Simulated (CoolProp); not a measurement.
A single-stage vapour-compression cycle with the fluid: evaporating at 285.15 K (dew point), condensing at 345.15 K (bubble point), superheat 10 K, subcooling 8 K, compressor efficiency 0.65, no pressure losses. The same conditions are run with several fluids, on thermodynamics alone (safety and materials aside).

Values from CoolProp's reference Helmholtz-energy equation of state of each fluid (dimethyl ether: Wu 2011; R407C: Lemmon 2003; R11: Jacobsen 1992; diethyl ether: Thol 2014; n-hexane: Thol 2019; R1336mzz(E): Akasaka 2023). Blends and air are pseudo-pure fits.

```json
[
 {"fluid": "dimethyl ether", "cooling COP": "2.45", "pressure ratio": "4.74", "discharge temperature (K)": "388.0", "refrigerating effect (kJ/kg)": "304", "volumetric capacity (kJ/m³)": "2470"},
 {"fluid": "R407C", "cooling COP": "1.91", "pressure ratio": "5.18", "discharge temperature (K)": "391.1", "refrigerating effect (kJ/kg)": "123", "volumetric capacity (kJ/m³)": "3410"},
 {"fluid": "R11", "cooling COP": "2.66", "pressure ratio": "6.55", "discharge temperature (K)": "390.5", "refrigerating effect (kJ/kg)": "145", "volumetric capacity (kJ/m³)": "545"},
 {"fluid": "diethyl ether", "cooling COP": "2.54", "pressure ratio": "7.69", "discharge temperature (K)": "362.0", "refrigerating effect (kJ/kg)": "270", "volumetric capacity (kJ/m³)": "352"},
 {"fluid": "n-hexane", "cooling COP": "2.56", "pressure ratio": "10.1", "discharge temperature (K)": "356.9", "refrigerating effect (kJ/kg)": "270", "volumetric capacity (kJ/m³)": "106"},
 {"fluid": "R1336mzz(E)", "cooling COP": "2.29", "pressure ratio": "6.54", "discharge temperature (K)": "355.0", "refrigerating effect (kJ/kg)": "93.7", "volumetric capacity (kJ/m³)": "787"}
]
```
